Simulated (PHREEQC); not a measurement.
Part of a PHREEQC output (ion-association model, phreeqc.dat) (species under 1e-09 mol/kgw left out):

```
Initial solution 1.

-----------------------------Solution composition------------------------------

	Elements           Molality       Moles

	K                 5.400e-03   5.400e-03
	N(5)              2.780e-05   2.780e-05
	Na                1.100e-05   1.100e-05
	S(6)              5.400e-03   5.400e-03
	Sr                9.230e-06   9.230e-06

----------------------------Description of solution----------------------------

                                       pH  =   2.436      Charge balance
                                       pe  =   4.000
    Specific Conductance (µS/cm,  38°C)  = 2982
                        Density (g/cm³)  =   0.99352
                               Volume (L)  =   1.00726
                        Activity of water  =   1.000
                 Ionic strength (mol/kgw)  =   1.333e-02
                       Mass of water (kg)  =   1.000e+00
                 Total alkalinity (eq/kg)  =  -5.398e-03
                       Temperature (°C)  =  38.00
                  Electrical balance (eq)  =   2.128e-13
 Percent error, 100*(Cat-|An|)/(Cat+|An|)  =   0.00
                               Iterations  =   8
                                  Total H  = 1.110178e+02
                                  Total O  = 5.552790e+01

----------------------------Distribution of species----------------------------

                                               Log       Log       Log    mole V
   Species          Molality    Activity  Molality  Activity     Gamma  cm³/mol

   H+              4.061e-03   3.663e-03    -2.391    -2.436    -0.045      0.00
   H2O             5.551e+01   9.997e-01     1.744    -0.000     0.000     18.14
K             5.400e-03
   K+              5.287e-03   4.680e-03    -2.277    -2.330    -0.053      9.43
   KSO4-           1.134e-04   1.011e-04    -3.945    -3.995    -0.050     34.40
N(5)          2.780e-05
   NO3-            2.780e-05   2.454e-05    -4.556    -4.610    -0.054     30.60
Na            1.100e-05
   Na+             1.085e-05   9.651e-06    -4.964    -5.015    -0.051     -0.79
   NaSO4-          1.452e-07   1.295e-07    -6.838    -6.888    -0.050     13.90
S(6)          5.400e-03
   SO4-2           3.947e-03   2.473e-03    -2.404    -2.607    -0.203     16.03
   HSO4-           1.337e-03   1.186e-03    -2.874    -2.926    -0.052     41.02
   KSO4-           1.134e-04   1.011e-04    -3.945    -3.995    -0.050     34.40
   SrSO4           2.403e-06   2.410e-06    -5.619    -5.618     0.001     24.65
   NaSO4-          1.452e-07   1.295e-07    -6.838    -6.888    -0.050     13.90
Sr            9.230e-06
   Sr+2            6.827e-06   4.316e-06    -5.166    -5.365    -0.199    -17.80
   SrSO4           2.403e-06   2.410e-06    -5.619    -5.618     0.001     24.65

------------------------------Saturation indices-------------------------------

  Phase               SI** log IAP   log K(311 K,   1 atm)

  Celestite        -1.24     -7.97   -6.73  SrSO4
  H2(g)           -12.95    -16.08   -3.13  H2
  H2O(g)           -1.18     -0.00    1.18  H2O
  O2(g)           -53.23    -56.21   -2.97  O2

**For a gas, SI = log10(fugacity). Fugacity = pressure * phi / 1 atm.
  For ideal gases, phi = 1.
```

Q: What share of the Na does its main species hold, and what mean charge does dissolved Na carry?

A: Na+ holds 99 % of the Na; over all its species the charge per Na is 0.97.

Precipitation was switched off in this run. Constants without temperature data keep their 25 °C values here. Rows of some solids may be left out of the saturation table. The pe isn't typed and stays at its default of 4, so the indices of metals, sulfur and redox gases mean little. Solids whose constants lack an enthalpy keep their 25 °C log K in the table.
